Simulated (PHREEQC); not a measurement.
PHREEQC input (Pitzer model, pitzer.dat):

```
SOLUTION 1
  temp 25
  units mol/kgw
  pH 7 charge
  S(6) 1.549
  Fe 0.28
  Mn 1.26
END
```

Output (species under 1e-08 mol/kgw left out):

```
Initial solution 1.

-----------------------------Solution composition------------------------------

	Elements           Molality       Moles

	Fe                2.800e-01   2.800e-01
	Mn                1.260e+00   1.260e+00
	S(6)              1.549e+00   1.549e+00

----------------------------Description of solution----------------------------

                                       pH  =   2.825      Charge balance
                                       pe  =   4.000
    Specific Conductance (µS/cm,  25°C)  = 42703
                        Density (g/cm³)  =   1.20741
                               Volume (L)  =   1.02176
                        Activity of water  =   0.970
                 Ionic strength (mol/kgw)  =   6.157e+00
                       Mass of water (kg)  =   1.000e+00
                 Total alkalinity (eq/kg)  =  -1.800e-02
                       Temperature (°C)  =  25.00
                  Electrical balance (eq)  =  -9.457e-11
 Percent error, 100*(Cat-|An|)/(Cat+|An|)  =  -0.00
                               Iterations  =  17
                         Gamma iterations  =   4
                      Osmotic coefficient  =   0.53926
                         Density of water  =   0.99704
                                  Total H  = 1.110304e+02
                                  Total O  = 6.170222e+01

----------------------------Distribution of species----------------------------

                                                    MacInnes  MacInnes
                                MacInnes       Log       Log       Log    mole V
   Species          Molality    Activity  Molality  Activity     Gamma  cm³/mol

   H+              2.932e-03   1.495e-03    -2.533    -2.825    -0.292      0.00
   H2O             5.551e+01   9.704e-01     1.744    -0.013     0.000     18.07
Fe            2.800e-01
   Fe+2            2.800e-01   3.643e-02    -0.553    -1.439    -0.886    -17.43
Mn            1.260e+00
   Mn+2            1.260e+00   1.314e-01     0.100    -0.881    -0.982    -13.96
S(6)          1.549e+00
   SO4-2           1.534e+00   2.344e-02     0.186    -1.630    -1.816     26.49
   HSO4-           1.507e-02   3.338e-03    -1.822    -2.476    -0.655     42.06

------------------------------Saturation indices-------------------------------

  Phase               SI** log IAP   log K(298 K,   1 atm)

  H2O(g)           -1.52     -0.01    1.50  H2O

**For a gas, SI = log10(fugacity). Fugacity = pressure * phi / 1 atm.
  For ideal gases, phi = 1.
```

Precipitation was switched off in this run. In brines, pH and single-ion activities rest on the MacInnes convention. Rows of some solids may be left out of the saturation table. The pe isn't typed and stays at its default of 4, so the indices of metals, sulfur and redox gases mean little.
